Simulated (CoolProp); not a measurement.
A single-stage vapour-compression cycle with 1-butene: evaporating at 266.15 K (dew point), condensing at 323.15 K (bubble point), superheat 2 K, subcooling 0 K, compressor efficiency 0.75, no pressure losses. Each further row changes one setting.

Values from CoolProp's reference Helmholtz-energy equation of state, Lemmon 2005. It is a short technical equation, of lower accuracy than the large ones.

| case | cooling COP | pressure ratio | discharge temperature (K) | refrigerating effect (kJ/kg) | volumetric capacity (kJ/m³) |
|---|---|---|---|---|---|
| as stated | 2.72 | 6.04 | 339.9 | 265 | 684 |
| evaporating temperature 271.15 K | 3.11 | … | 337.8 | 271 | 838 |
| condensing temperature 318.15 K | 3.08 | … | 334.5 | 277 | 716 |
| subcooling 5 K | 2.85 | 6.04 | 339.9 | 277 | 716 |
| superheat 12 K | … | 6.04 | 350.2 | … | 693 |
| compressor efficiency 0.65 | 2.36 | 6.04 | 347.9 | 265 | 684 |

Problem. Complete the blanks.

Solution. 
- evaporating temperature 271.15 K, pressure ratio: 4.98
- condensing temperature 318.15 K, pressure ratio: 5.30
- superheat 12 K, cooling COP: 2.76
- superheat 12 K, refrigerating effect (kJ/kg): 279
